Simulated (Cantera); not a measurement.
Input: 1 mol CH₃OH, 1.1 mol NH₃, equilibrated at 1177 °C and 0.0100 bar.

Method: chemical equilibrium by Gibbs-energy minimisation in Cantera with the NASA 1993 tables (ideal gas, pure condensed phases). Candidate condensed phases: C, C₆H₆, C₇H₈, C₈H₁₈, H₂O; 136 gas species. Rates play no part.

Base state: H₂ 0.702, CO 0.192, N₂ 0.106, H 7.92e-5, HCN 2.61e-5, H₂O 2.58e-5 (mole fractions); condensed: gas only.

### Question
What changes in the equilibrium state with this change: temperature from 1177 °C to 1650 °C?

### Answer
| species | before | after |
|---|---|---|
| H₂ | 0.702 | 0.695 |
| CO | 0.192 | 0.192 |
| N₂ | 0.106 | 0.105 |
| H | 7.92e-5 | 0.00785 |
| HCN | 2.61e-5 | 2.52e-5 |
| H₂O | 2.58e-5 | 2.49e-5 |
